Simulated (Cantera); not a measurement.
Cantera run:

```python
import numpy as np
import cantera as ct

gas_names = """
    C CN CO CO2 C2 CCN CNC C2N2 C2O C3 C3O2 C4 C4N2 C5 N NCO NO NO2 NO3 N2 N2O O O2 O3 Si SiC SiC2 SiN
    SiO SiO2 Si2 Si2C Si2N Si3
""".split()
cond_names = """
    C(gr) Si(cr) Si(L) SiC(b) SiO2(Lqz) SiO2(hqz) SiO2(L) Si2N2O(s) Si3N4(a)
""".split()


# ... load() reads the species with a 1 bar reference pressure and builds the phases ...
atoms = {
    'Si': {'Si': 1},
    'CO2': {'C': 1, 'O': 2},
    'N2': {'N': 2},
}
top_T = {'C(gr)': 4500, 'SiC(b)': 3050, 'Si2N2O(s)': 2100, 'Si3N4(a)': 2400}  # K; cautious upper limits of use, not melting points


# ... equilibrate(T, P, feed) seeds the gas with the atoms and calls Mixture.equilibrate('TP', solver="vcs", rtol=1e-11, max_steps=5000) ...
results = []
P = 0.27  # Pa
for T in [1225, 1275, 1325, 1375, 1425, 1475, 1525, 1575, 1625, 1675]:
    for m in [0.088, 0.12, 0.17, 0.24, 0.34, 0.48, 0.67, 0.94, 1.3, 1.8, 2.6]:
        feed = {'Si': 1, 'CO2': m, 'N2': 260}  # mol
        mix = equilibrate(T, P, feed)
        results.append((T, P, feed, dict(zip(mix.species_names, mix.species_moles))))

for T, P, feed, n in results:
    print(f"{T:7g} {feed['CO2']:10.4g}  " + (" + ".join(c for c in cond_names if n.get(c, 0) > 1e-12) or "gas only"))
```

Output:

```
   1225      0.088  SiC(b) + Si2N2O(s) + Si3N4(a)
   1225       0.12  SiC(b) + Si2N2O(s) + Si3N4(a)
   1225       0.17  SiC(b) + Si2N2O(s) + Si3N4(a)
   1225       0.24  SiC(b) + Si2N2O(s)
   1225       0.34  SiC(b) + Si2N2O(s)
   1225       0.48  SiC(b) + Si2N2O(s)
   1225       0.67  Si2N2O(s)
   1225       0.94  Si2N2O(s)
   1225        1.3  SiO2(hqz)
   1225        1.8  SiO2(hqz)
   1225        2.6  SiO2(hqz)
   1275      0.088  SiC(b) + Si2N2O(s) + Si3N4(a)
   1275       0.12  SiC(b) + Si2N2O(s) + Si3N4(a)
   1275       0.17  SiC(b) + Si2N2O(s) + Si3N4(a)
   1275       0.24  SiC(b) + Si2N2O(s)
   1275       0.34  SiC(b) + Si2N2O(s)
   1275       0.48  SiC(b) + Si2N2O(s)
   1275       0.67  Si2N2O(s)
   1275       0.94  Si2N2O(s)
   1275        1.3  SiO2(hqz)
   1275        1.8  SiO2(hqz)
   1275        2.6  SiO2(hqz)
   1325      0.088  SiC(b) + Si3N4(a)
   1325       0.12  SiC(b) + Si3N4(a)
   1325       0.17  SiC(b) + Si3N4(a)
   1325       0.24  SiC(b) + Si3N4(a)
   1325       0.34  SiC(b) + Si2N2O(s)
   1325       0.48  SiC(b)
   1325       0.67  SiC(b)
   1325       0.94  SiC(b)
   1325        1.3  SiO2(hqz)
   1325        1.8  SiO2(hqz)
   1325        2.6  SiO2(hqz)
   1375      0.088  Si(cr) + SiC(b)
   1375       0.12  Si(cr) + SiC(b)
   1375       0.17  Si(cr) + SiC(b)
   1375       0.24  Si(cr) + SiC(b)
   1375       0.34  SiC(b)
   1375       0.48  SiC(b)
   1375       0.67  SiC(b)
   1375       0.94  SiC(b)
   1375        1.3  SiO2(hqz)
   1375        1.8  SiO2(hqz)
   1375        2.6  SiO2(hqz)
   1425      0.088  Si(cr) + SiC(b)
   1425       0.12  Si(cr) + SiC(b)
   1425       0.17  Si(cr) + SiC(b)
   1425       0.24  Si(cr) + SiC(b)
   1425       0.34  SiC(b)
   1425       0.48  SiC(b)
   1425       0.67  SiC(b)
   1425       0.94  SiC(b)
   1425        1.3  SiO2(hqz)
   1425        1.8  SiO2(hqz)
   1425        2.6  SiO2(hqz)
   1475      0.088  Si(cr) + SiC(b)
   1475       0.12  Si(cr) + SiC(b)
   1475       0.17  SiC(b)
   1475       0.24  SiC(b)
   1475       0.34  SiC(b)
   1475       0.48  SiC(b)
   1475       0.67  SiC(b)
   1475       0.94  gas only
   1475        1.3  SiO2(hqz)
   1475        1.8  SiO2(hqz)
   1475        2.6  SiO2(hqz)
   1525      0.088  SiC(b)
   1525       0.12  SiC(b)
   1525       0.17  SiC(b)
   1525       0.24  SiC(b)
   1525       0.34  SiC(b)
   1525       0.48  SiC(b)
   1525       0.67  SiC(b)
   1525       0.94  gas only
   1525        1.3  SiO2(hqz)
   1525        1.8  SiO2(hqz)
   1525        2.6  SiO2(hqz)
   1575      0.088  gas only
   1575       0.12  gas only
   1575       0.17  gas only
   1575       0.24  gas only
   1575       0.34  gas only
   1575       0.48  gas only
   1575       0.67  gas only
   1575       0.94  gas only
   1575        1.3  gas only
   1575        1.8  SiO2(hqz)
   1575        2.6  SiO2(hqz)
   1625      0.088  gas only
   1625       0.12  gas only
   1625       0.17  gas only
   1625       0.24  gas only
   1625       0.34  gas only
   1625       0.48  gas only
   1625       0.67  gas only
   1625       0.94  gas only
   1625        1.3  gas only
   1625        1.8  gas only
   1625        2.6  gas only
   1675      0.088  gas only
   1675       0.12  gas only
   1675       0.17  gas only
   1675       0.24  gas only
   1675       0.34  gas only
   1675       0.48  gas only
   1675       0.67  gas only
   1675       0.94  gas only
   1675        1.3  gas only
   1675        1.8  gas only
   1675        2.6  gas only
```

Cantera equilibrium calculation (NASA polynomials, part measured and part estimated; ideal gas, pure solids and liquids). N2 is the only nitrogen source here; it is nearly inert below about 1500 K, so the nitride shown seldom forms there in practice. Mutual solubility and eutectic melting of coexisting phases are not modelled. The tables hold silica as quartz up to 1696 K and as liquid above; real silica turns to tridymite and cristobalite and melts near 1996 K.
